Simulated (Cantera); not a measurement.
## Carbothermic reduction: Cu₂O + CO + N₂ + CH₄

Input: 1 mol Cu₂O, 0.93 mol CO, 0.13 mol N₂, 5.8 mol CH₄, equilibrated at 1498.15 K.

These are equilibrium values from Cantera (NASA tables, ideal gas, pure condensed phases), not measurements of a reactor. Candidate condensed phases: C, C₆H₆, C₇H₈, C₈H₁₈, Cu, CuO, Cu(OH)₂, Cu₂O, H₂O; 139 gas species. Rates play no part.

From 10.0 Pa to 10.0 bar the condensed part is C(graphite) + Cu(l). The main Cu-bearing gas is Cu throughout.

```tsv
P (Pa)	x H₂	x CO	x Cu	x CH₄	x N₂	x H₂O	x H	n C(graphite)	n Cu(l)
10	0.780	0.130	0.0797	1.58e-7	0.00871	1.76e-8	0.00152	4.80	0.815
36	0.830	0.138	0.0221	6.42e-7	0.00926	7.18e-8	0.000826	4.80	1.69
130	0.844	0.140	0.00613	2.40e-6	0.00941	2.68e-7	0.000439	4.80	1.92
460	0.847	0.141	0.00173	8.57e-6	0.00945	9.57e-7	0.000234	4.80	1.98
1700	0.849	0.141	0.000469	3.17e-5	0.00946	3.55e-6	0.000122	4.80	1.99
6000	0.849	0.141	0.000133	0.000112	0.00947	1.25e-5	6.48e-5	4.80	2.00
22000	0.849	0.141	3.62e-5	0.000411	0.00947	4.59e-5	3.38e-5	4.79	2.00
77000	0.847	0.141	1.04e-5	0.00143	0.00948	0.000161	1.81e-5	4.78	2.00
280000	0.843	0.141	2.85e-6	0.00516	0.00952	0.000581	9.45e-6	4.74	2.00
1000000	0.828	0.142	7.97e-7	0.0178	0.00964	0.00204	4.95e-6	4.59	2.00
```
x: gas mole fraction; n: condensed amount in mol.
